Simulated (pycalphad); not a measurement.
## Phase fields of Al-Cu as a text map

CALPHAD calculation (pycalphad, COST 507 light-alloy database (1999)), 1 atm. The database dates from 1999; later assessments differ in places, in temperatures and in the compounds included.

Columns run from 0.2 at.% Cu, then 2 to 98 at.% in steps of 2, to 99.8 at.%; rows are temperatures in °C.

```
 1131 aaaaaaaaaaaaaaaaaaaaaaaaaaaaaaaaaaaaaaaaaaaaaaaaaaa
 1105 aaaaaaaaaaaaaaaaaaaaaaaaaaaaaaaaaaaaaaaaaaaaaaaaaaa
 1079 aaaaaaaaaaaaaaaaaaaaaaaaaaaaaaaaaaaaaaaaaaaaaaabbbb
 1054 aaaaaaaaaaaaaaaaaaaaaaaaaaaaaaaaaaaaaaaaaaacbbbbbbb
 1028 aaaaaaaaaaaaaaaaaaaaaaaaaaaaaaaaaaadeeeeefbbbbbbbbb
 1002 aaaaaaaaaaaaaaaaaaaaaaaaaaaaaaaaaghieeeeefbbbbbbbbb
  976 aaaaaaaaaaaaaaaaaaaaaaaaaaaaaaaggghieeeeefbbbbbbbbb
  950 aaaaaaaaaaaaaaaaaaaaaaaaaaaaaaddeihieeeeefbbbbbbbbb
  924 aaaaaaaaaaaaaaaaaaaaaaaaaaaaadddiihieeeeffbbbbbbbbb
  899 aaaaaaaaaaaaaaaaaaaaaaaaaaaadddeihhieeeeffbbbbbbbbb
  873 aaaaaaaaaaaaaaaaaaaaaaaaaaadddeejhhiieeeffbbbbbbbbb
  847 aaaaaaaaaaaaaaaaaaaaaaaaaakkklejmnhiieeeffbbbbbbbbb
  821 aaaaaaaaaaaaaaaaaaaaaaaaakkkkooommhiieeeffbbbbbbbbb
  795 aaaaaaaaaaaaaaaaaaaaaaaakkkkkooommniieeefbbbbbbbbbb
  769 aaaaaaaaaaaaaaaaaaaaaaakkkkkkooommmjjeeefbbbbbbbbbb
  744 aaaaaaaaaaaaaaaaaaaaaakkkkkkpooommmjjjeefbbbbbbbbbb
  718 aaaaaaaaaaaaaaaaaaaaakkkkkkkpooommmjjjeefbbbbbbbbbb
  692 aaaaaaaaaaaaaaaaaaaakkkkkkkkpooommmjjjeefbbbbbbbbbb
  666 aaaaaaaaaaaaaaaaaaakkkkkkkkkpq?rmmmjjjeefbbbbbbbbbb
  640 bcaaaaaaaaaaaaaaaakkkkkkkkkkpq?rmmmjjjeffbbbbbbbbbb
  614 bcccaaaaaaaaaaaaasssssssssttpq?rmmmjjjjffbbbbbbbbbb
  589 bcccccaaaaaaaauuuvvvvvvvvvttqq?rmmmjjjjfbbbbbbbbbbb
  563 bcccccccaaauuuuuuvvvvvvvvvwwxx?rmmmyyyyybbbbbbbbbbb
  537 bbzzzzzzzzzzzzzzAvvvvvvvvvwwxx?rrmmyyyyybbbbbbbbbbb
  511 bzzzzzzzzzzzzzzzzvvvvvvvvvwwxx?rrmmyyyyyybbbbbbbbbb
  485 bzzzzzzzzzzzzzzzzvvvvvvvvvwwxx?rrmmyyyyyybbbbbbbbbb
  459 bzzzzzzzzzzzzzzzzvvvvvvvvvwwxx?rrmmyyyyyybbbbbbbbbb
  434 bzzzzzzzzzzzzzzzzvvvvvvvvvwwxx?rrmmyyyyyybbbbbbbbbb
  408 bzzzzzzzzzzzzzzzzvvvvvvvvvwwxx?rrmmyyyyyybbbbbbbbbb
  382 bzzzzzzzzzzzzzzzzvvvvvvvvvwwxx?rrmmyyyyyybbbbbbbbbb
  356 bzzzzzzzzzzzzzzzzvvvvvvvvvwwxx?rrmmyyyyyybbbbbbbbbb
  330 bzzzzzzzzzzzzzzzzvvvvvvvvvwwxx?rrmmyyyyyyybbbbbbbbb
  304 bzzzzzzzzzzzzzzzzvvvvvvvvvwwxx?rrmmyyyyyyybbbbbbbbb
  279 zzzzzzzzzzzzzzzzzvvvvvvvvvwwxx?rrmmyyyyyyybbbbbbbbb
  253 zzzzzzzzzzzzzzzzzvvvvvvvvvwwxx?rrmmyyyyyyybbbbbbbbb
  227 zzzzzzzzzzzzzzzzzvvvvvvvvvwwxx?rrmmyyyyyyybbbbbbbbb
```

Key: a = liquid; b = fcc; c = fcc + liquid; d = bcc + liquid; e = bcc; f = bcc + fcc; g = GAMMA_H + liquid; h = GAMMA_H; i = bcc + GAMMA_H; j = bcc + GAMMA_D83; k = ALCU_EPSILON + liquid; l = ALCU_EPSILON + bcc; m = GAMMA_D83; n = GAMMA_D83 + GAMMA_H; o = ALCU_EPSILON + GAMMA_D83; p = ALCU_EPSILON; q = ALCU_DELTA + ALCU_EPSILON; r = ALCU_DELTA + GAMMA_D83; s = ALCU_ETA + liquid; t = ALCU_EPSILON + ALCU_ETA; u = ALCU_THETA + liquid; v = ALCU_ETA + ALCU_THETA; w = ALCU_ETA + ALCU_ZETA; x = ALCU_DELTA + ALCU_ZETA; y = fcc + GAMMA_D83; z = ALCU_THETA + fcc; A = ALCU_THETA.

Database names, with the compositions (at.%) that they take in these runs: GAMMA_H: Cu 66-69 Al 31-34; GAMMA_D83: Cu 63-69 Al 31-37; ALCU_EPSILON: Cu 54-58 Al 42-46; ALCU_DELTA: Cu 60 Al 40; ALCU_ETA: Cu 50 Al 49; ALCU_THETA: Al 67 Cu 32; ALCU_ZETA: Cu 55 Al 45.
